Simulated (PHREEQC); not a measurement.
Part of a PHREEQC output (ion-association model, phreeqc.dat) (species under 1e-09 mol/kgw left out):

```
Initial solution 1.

-----------------------------Solution composition------------------------------

	Elements           Molality       Moles

	Cl                3.700e-05   3.700e-05
	K                 2.200e-02   2.200e-02
	Li                3.700e-05   3.700e-05
	Na                4.600e-02   4.600e-02
	S(6)              4.600e-02   4.600e-02

----------------------------Description of solution----------------------------

                                       pH  =   2.141      Charge balance
                                       pe  =   4.000
    Specific Conductance (µS/cm,  49°C)  = 14764
                        Density (g/cm³)  =   0.99380
                               Volume (L)  =   1.01264
                        Activity of water  =   0.998
                 Ionic strength (mol/kgw)  =   9.908e-02
                       Mass of water (kg)  =   1.000e+00
                 Total alkalinity (eq/kg)  =  -2.400e-02
                       Temperature (°C)  =  49.00
                           Pressure (atm)  = 10.00
                  Electrical balance (eq)  =  -6.037e-16
 Percent error, 100*(Cat-|An|)/(Cat+|An|)  =  -0.00
                               Iterations  =  10
                                  Total H  = 1.110364e+02
                                  Total O  = 5.569022e+01

----------------------------Distribution of species----------------------------

                                               Log       Log       Log    mole V
   Species          Molality    Activity  Molality  Activity     Gamma  cm³/mol

   H+              8.821e-03   7.229e-03    -2.054    -2.141    -0.086      0.00
   H2O             5.551e+01   9.980e-01     1.744    -0.001     0.000     18.22
Cl            3.700e-05
   Cl-             3.700e-05   2.807e-05    -4.432    -4.552    -0.120     18.57
K             2.200e-02
   K+              2.009e-02   1.519e-02    -1.697    -1.818    -0.121      9.86
   KSO4-           1.913e-03   1.494e-03    -2.718    -2.826    -0.107     34.65
Li            3.700e-05
   Li+             3.549e-05   2.799e-05    -4.450    -4.553    -0.103     -1.63
   LiSO4-          1.508e-06   1.170e-06    -5.822    -5.932    -0.110     (0)
Na            4.600e-02
   Na+             4.361e-02   3.389e-02    -1.360    -1.470    -0.109     -0.16
   NaSO4-          2.386e-03   1.864e-03    -2.622    -2.730    -0.107     15.11
S(6)          4.600e-02
   SO4-2           2.652e-02   9.525e-03    -1.576    -2.021    -0.445     17.36
   HSO4-           1.518e-02   1.173e-02    -1.819    -1.931    -0.112     41.54
   NaSO4-          2.386e-03   1.864e-03    -2.622    -2.730    -0.107     15.11
   KSO4-           1.913e-03   1.494e-03    -2.718    -2.826    -0.107     34.65
   LiSO4-          1.508e-06   1.170e-06    -5.822    -5.932    -0.110     (0)

------------------------------Saturation indices-------------------------------

  Phase               SI** log IAP   log K(322 K,  10 atm)

  H2(g)           -12.39    -15.53   -3.14  H2
  H2O(g)           -0.94     -0.00    0.93  H2O
  Halite           -7.61     -6.02    1.59  NaCl
  O2(g)           -51.13    -54.16   -3.03  O2
  Sylvite          -7.38     -6.37    1.01  KCl

**For a gas, SI = log10(fugacity). Fugacity = pressure * phi / 1 atm.
  For ideal gases, phi = 1.
```

Problem. What share of the K does its main species hold, and what mean charge does dissolved K carry?

Solution. K+ holds 91 % of the K; over all its species the charge per K is 0.83.

Precipitation was switched off in this run. At this temperature some constants are extrapolated from 25 °C, and those without enthalpy data are left unchanged. Rows of some solids may be left out of the saturation table. The pe isn't typed and stays at its default of 4, so the indices of metals, sulfur and redox gases mean little. Solids whose constants lack an enthalpy keep their 25 °C log K in the table.
